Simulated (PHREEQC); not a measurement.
A made-up water analysis in mmol/kgw, 5 °C, pH 3.69, pe 10.4: Na 3.69; K 0.542; Ca 10.9; Mg 4.87; Cl 11.6; S(6) 12; Li 0.266; Cu(2) 0.838; Cd 0.853.

Cl is adjusted to close the charge balance.
Valence states are taken as typed.

All values are PHREEQC results (ion-association model, phreeqc.dat), not measurements.

Question: Give the saturation index SI = log(IAP/K) of Halite (NaCl), Gypsum (CaSO4:2H2O), before anything precipitates. Which could form?

Answer: Halite -5.98; Gypsum -0.21. All of them are undersaturated. (pH 3.69.)

Away from 25 °C the constants follow the database's enthalpies or fits; those with neither stay at their 25 °C values.
